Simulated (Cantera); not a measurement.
**Premixed flame**

A freely propagating, adiabatic, planar premixed flame of CH4 : C2H6 : O2 : N2 : H2 = 1 : 0.14 : 2.71 : 10.2 : 1.1 (molar parts), unburnt at 348 K and 1280 Torr; mixture-averaged transport, grid criteria slope 0.08 and curve 0.16, no radiation.

Detailed kinetics in Cantera: GRI-Mech 3.0 (53 species, 325 reactions). Burning velocities carry a grid error of a few per cent, more on coarse grids.

```csv
z (mm),T (K),u (m/s),x CH4,x C2H6,x O2,x H2O2,x H2O,x CH2O
-0.631,348,0.642,0.0660,0.00925,0.179,<1e-8,6.34e-6,<1e-8
-0.421,350,0.644,0.0661,0.00926,0.179,2.20e-7,0.000165,3.56e-7
-0.315,357,0.656,0.0661,0.00928,0.179,1.25e-6,0.000847,2.70e-6
-0.210,416,0.761,0.0647,0.00922,0.178,1.13e-5,0.00719,4.48e-5
-0.105,862,1.58,0.0493,0.00702,0.147,4.07e-5,0.0564,0.000720
-0.0526,1319,2.45,0.0301,0.00322,0.106,2.17e-5,0.106,0.00105
0,1733,3.24,0.00886,0.000252,0.0567,1.72e-6,0.157,0.000601
0.0526,1919,3.59,0.000902,1.63e-6,0.0260,5.59e-7,0.184,0.000124
0.105,1977,3.69,4.84e-5,<1e-8,0.0145,4.17e-7,0.192,9.28e-6
0.210,2035,3.78,1.50e-7,<1e-8,0.00896,3.31e-7,0.195,3.48e-8
0.421,2102,3.88,<1e-8,<1e-8,0.00634,2.40e-7,0.199,<1e-8
0.841,2168,3.99,<1e-8,<1e-8,0.00415,1.63e-7,0.204,<1e-8
1.68,2222,4.08,<1e-8,<1e-8,0.00235,1.04e-7,0.209,<1e-8
```
x: mole fraction of selected species; z is measured from the peak of heat release.

```yaml
laminar_burning_velocity: 64.2 cm/s
thermal_thickness: 0.210 mm
peak x(H2O2): 4.07e-5
peak x(CH2O): 0.00105
grid_points: 155
```
